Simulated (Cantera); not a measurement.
Cantera run:

```python
import numpy as np
import cantera as ct

gas_names = """
    C CCL CCLF3 CCL2 CCL2F2 CCL3 CCL3F CCL4 CF CF2 CF3 CF4 CH CHCL CHCLF2 CHCL2F CHCL3 CHF3 CH2 CH2CLF
    CH2CL2 CH2F2 CH3 CH3CL CH3F CH4 C2 C2CL2 C2CL4 C2CL6 C2F2 C2F4 C2H C2HCL C2HF C2H2,acetylene
    C2H2,vinylidene C2H3,vinyl C2H4 C2H5 C2H6 C3 C3H3,propargyl C3H4,allene C3H4,propyne C3H4,cyclo-
    C3H5,allyl C3H6,propylene C3H6,cyclo- C3H7,n-propyl C3H7,i-propyl C3H8 C4 C4H2 C4H4,1,3-cyclo-
    C4H6,butadiene C4H6,2-butyne C4H6,cyclo- C4H8,1-butene C4H8,cis2-buten C4H8,tr2-butene
    C4H8,isobutene C4H8,cyclo- C4H9,n-butyl C4H9,i-butyl C4H9,s-butyl C4H9,t-butyl C4H10,isobutane
    C4H10,n-butane C5 C5H6,1,3cyclo- C5H8,cyclo- C5H10,1-pentene C5H10,cyclo- C5H11,pentyl
    C5H11,t-pentyl C5H12,n-pentane C5H12,i-pentane CH3C(CH3)2CH3 C6H2 C6H5,phenyl C6H6 C6H10,cyclo-
    C6H12,1-hexene C6H12,cyclo- C6H13,n-hexyl C7H7,benzyl C7H8 C7H14,1-heptene C7H15,n-heptyl
    C7H16,n-heptane C8H8,styrene C8H10,ethylbenz C8H16,1-octene C8H17,n-octyl C8H18,isooctane
    C8H18,n-octane C9H19,n-nonyl C10H8,naphthale C10H21,n-decyl C12H9,o-bipheny C12H10,bipheny CL CLF
    CLF3 CL2 F F2 H HCL HF H2 H2F2 H3F3 H4F4 H5F5 H6F6 H7F7
""".split()
cond_names = """
    C(gr) C6H6(L) C7H8(L) C8H18(L),n-octa
""".split()


def load(file, names, dense=False):
    # The tables refer to 1 bar. Condensed volumes are neglected.
    table = {s.name: s for s in ct.Species.list_from_file(file)}
    out = []
    for n in names:
        d = dict(table[n].input_data)
        d["thermo"] = dict(d["thermo"], **{"reference-pressure": 1e5})
        if dense:
            d["equation-of-state"] = {"model": "constant-volume", "density": "1e6 g/cm^3"}
        out.append(ct.Species.from_dict(d))
    return out


gas = ct.Solution(thermo="ideal-gas", species=load("nasa_gas.yaml", gas_names))
cond = {s.name: ct.Solution(thermo="fixed-stoichiometry", species=[s], name=s.name)
        for s in load("nasa_condensed.yaml", cond_names, dense=True)}
atoms = {
    'c-C4F8': {'C': 4, 'F': 8},
    'HCl': {'H': 1, 'CL': 1},
    'H2': {'H': 2},
}
top_T = {'C(gr)': 4500}  # K; cautious upper limits of use, not melting points


def equilibrate(T, P, feed):
    n = {}
    for name, mol in feed.items():
        for a, k in atoms[name].items():
            n[a] = n.get(a, 0.0) + k * mol
    gas.TPX = T, P, n
    mass = sum(n.values()) * gas.mean_molecular_weight
    gas.equilibrate("TP")
    valid = [c for c in cond.values() if c.min_temp <= T <= top_T.get(c.name, c.max_temp)]
    mix = ct.Mixture([(gas, mass / gas.mean_molecular_weight)] + [(c, 0.0) for c in valid])
    mix.T, mix.P = T, P
    mix.equilibrate("TP", solver="vcs", rtol=1e-11, max_steps=5000)
    return mix


results = []
T = 675  # K
P = 580  # Pa
for m in [0.12, 0.28, 0.43, 0.59, 0.75, 0.9, 1.1]:
    feed = {'c-C4F8': 1, 'HCl': 0.36, 'H2': m}  # mol
    mix = equilibrate(T, P, feed)
    results.append((T, P, feed, dict(zip(mix.species_names, mix.species_moles))))

top = {s: max(r[3][s] / sum(r[3][g] for g in gas_names) for r in results) for s in gas_names}
cols = sorted((s for s in top if top[s] > 1e-05), key=lambda s: -top[s])[:9]
seen = [c for c in cond_names if any(r[3].get(c, 0) > 1e-12 for r in results)]
print("log10 of partial pressures in bar; condensed amounts in mol")
print(f"{'n(H2)':>10s}" + "".join(f"{s[:9]:>10s}" for s in cols + seen))
for T, P, feed, n in results:
    ng = sum(n[g] for g in gas_names)
    print(f"{feed['H2']:10.4g}" + "".join(f"{np.log10(max(n[s] / ng * P / 1e5, 1e-99)):10.3f}" for s in cols)
          + "".join(f"{n.get(c, 0):10.4g}" for c in seen))
```

Result:

```
log10 of partial pressures in bar; condensed amounts in mol
     n(H2)       CF4        HF       HCL     CCLF3       CL2     C(gr)
      0.12    -2.355    -3.248    -3.094    -5.049    -5.406     2.061
      0.28    -2.412    -2.931    -3.127    -5.456    -6.136      2.14
      0.43    -2.463    -2.779    -3.160    -5.692    -6.529     2.215
      0.59    -2.516    -2.676    -3.193    -5.881    -6.829     2.295
      0.75    -2.568    -2.602    -3.223    -6.037    -7.062     2.375
       0.9    -2.616    -2.551    -3.250    -6.164    -7.244      2.45
       1.1    -2.678    -2.497    -3.284    -6.313    -7.449      2.55
```

These are equilibrium values from Cantera (NASA tables, ideal gas, pure condensed phases), not measurements of a reactor. The feed counts by its element totals alone. Condensed phases not in the tables: fluorocarbon polymer. Gases not in the tables: C2F6 and larger saturated fluorocarbons.
